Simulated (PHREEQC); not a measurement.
A made-up water analysis in mg/L, 25 °C, pH 6.02, pe 10.6: Na 8.73; K 0.223; Ca 1.34; Mg 3.89; Cl 19.5; S(6) as SO4 3.16; Alkalinity as HCO3 10.6; Cd 0.0122; Ba 0.0128; Li 0.0122; B 0.00371; N(5) as NO3 1.

Cl is adjusted to close the charge balance.
Valence states are taken as typed.

Computed with PHREEQC (ion-association model, phreeqc.dat).

Each row changes one thing in this solution. Precipitation was switched off in this run.

```csv
case,CO2 (mol/kgw),HCO3- (mol/kgw),SO4-2 (mol/kgw),Cd+2 (mol/kgw),CO3-2 (mol/kgw),HSO4- (mol/kgw),SI of Barite (BaSO4),SI of Otavite (CdCO3)
as made,0.000361,0.000174,3.18e-5,1.03e-7,9.51e-9,2.66e-9,-1.81,-3.03
pH from 6.02 to 5.5 at the same alkalinity,0.00121,___,3.18e-5,1.03e-7,___,8.80e-9,-1.81,-3.55
Alkalinity from 10.6 to 21.2 mg/L,0.000721,0.000348,3.18e-5,___,___,2.66e-9,-1.81,-2.73
all concentrations times 4 at the same typed pH,0.00139,0.000691,0.000119,3.65e-7,___,9.01e-9,-0.76,-1.95
```

Question: Fill in the missing entries.

Answer: 
- pH from 6.02 to 5.5 at the same alkalinity, HCO3- (mol/kgw): 0.000177
- pH from 6.02 to 5.5 at the same alkalinity, CO3-2 (mol/kgw): 2.91e-9
- Alkalinity from 10.6 to 21.2 mg/L, Cd+2 (mol/kgw): 1.04e-7
- Alkalinity from 10.6 to 21.2 mg/L, CO3-2 (mol/kgw): 1.90e-8
- all concentrations times 4 at the same typed pH, CO3-2 (mol/kgw): 4.14e-8
